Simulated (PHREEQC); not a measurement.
**Spent oxide etchant (model solution)**

Dissolve 0.019 mol/kgw NH4HF2, 0.0062 mol/kgw (NH4)2SiF6, 0.0016 mol/kgw KF and 0.00039 mol/kgw H2SO4 at 25 °C. Closed to the air; pH follows from the charge balance.

The numbers come from PHREEQC with the ion-association model, wateq4f.dat.

Question: Give the saturation index SI = log(IAP/K) of Quartz (SiO2), Chalcedony (SiO2), before anything precipitates. Which could form?

Answer: Quartz -5.29; Chalcedony -5.72. All of them are undersaturated. (pH 3.16.)

SiF6-2 is the database's only silicon fluoride.

A positive SI says that a solid can form, not how fast.
